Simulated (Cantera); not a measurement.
Cantera with NASA thermochemical tables; ideal gases at 1 bar, condensed phases pure. Values are per mole of reaction as written; species without (g) are pure solids or liquids, kept so even where they would boil at 1 bar.

2 N₂(g) + ZrO₂(g) ⇌ Zr + 2 N₂O(g), with ΔH° = 449.4 kJ and ΔS° = -178.1 J/K at 300 K.

Problem. How far is the shortcut ΔG° ≈ ΔH°(300 K) − T·ΔS°(300 K) from the full temperature-dependent value at 2698, 2748, 2798, 2848, 2898, 2948 K?

Solution. 
```
T (K)  shortcut (kJ)  full (kJ)  difference (kJ)  difference in log10 K  condensed phases
-----  -------------  ---------  ---------------  ---------------------  ----------------
2698           929.9      875.3             54.6                  -1.06             Zr(l)
2748           938.8      881.7             57.1                  -1.08             Zr(l)
2798           947.7      888.1             59.6                  -1.11             Zr(l)
2848           956.6      894.4             62.1                  -1.14             Zr(l)
2898           965.5      900.8             64.7                  -1.17             Zr(l)
2948           974.4      907.1             67.3                  -1.19             Zr(l)
```
The shortcut ignores heat capacities and the phase changes listed.
